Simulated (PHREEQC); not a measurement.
## Buffer: an equilibrium model

Dissolve 13 mmol/kgw H3BO3, 0.81 mmol/kgw NaOH and 0.56 mmol/kgw KCl at 25 °C. Closed to the air; pH follows from the charge balance.

All values are PHREEQC results (ion-association model, wateq4f.dat), not measurements.

Each row changes one thing in this solution. No solid was allowed to form.

```
case                                         pH  ionic strength (mol/kgw)  H3BO3 (mol/kgw)  H2BO3- (mol/kgw)
-----------------------------------------  ----  ------------------------  ---------------  ----------------
as made                                    8.04                   0.00137           0.0122          0.000809
temperature from 25 to 40 °C               7.93                   0.00137           0.0122               [?]
KCl left out                               8.05                       [?]           0.0122          0.000809
0.0002 mol/kgw Na2SO4 added                8.04                   0.00197           0.0122          0.000809
0.00028 mol/kgw Cs2CO3 added               8.18                   0.00193           0.0119           0.00109
0.002 mol/kgw HF added                     3.47                   0.00172           0.0127               [?]
NaOH replaced by NaI at the same molality  5.56                   0.00137           0.0130               [?]
diluted 2-fold with water                  8.05                  0.000685              [?]          0.000404
```

Q: Fill in the missing entries.

A: 
- temperature from 25 to 40 °C, H2BO3- (mol/kgw): 0.000807
- KCl left out, ionic strength (mol/kgw): 0.000810
- 0.002 mol/kgw HF added, H2BO3- (mol/kgw): 2.29e-8
- NaOH replaced by NaI at the same molality, H2BO3- (mol/kgw): 2.85e-6
- diluted 2-fold with water, H3BO3 (mol/kgw): 0.00610

Away from 25 °C the constants follow the database's enthalpies or fits; those with neither stay at their 25 °C values.
